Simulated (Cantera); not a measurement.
A freely propagating, adiabatic, planar premixed flame of 13.6 % CH4, 18.1 % O2, 68.3 % N2, equivalence ratio 1.5, unburnt at 450 K and 101000 Pa; mixture-averaged transport, grid criteria slope 0.08 and curve 0.16, no radiation.

Computed with Cantera and GRI-Mech 3.0 (53 species, 325 reactions). Burning velocities carry a grid error of a few per cent, more on coarse grids.

Predict: laminar burning velocity; thermal thickness; peak x(C2H6); peak x(H2O2); peak x(CH2O); peak x(C2H).


* **laminar burning velocity**: 24.1 cm/s
* **thermal thickness**: 0.947 mm
* **peak x(C2H6)**: 0.00157
* **peak x(H2O2)**: 1.47e-5
* **peak x(CH2O)**: 0.000944
* **peak x(C2H)**: 1.11e-6
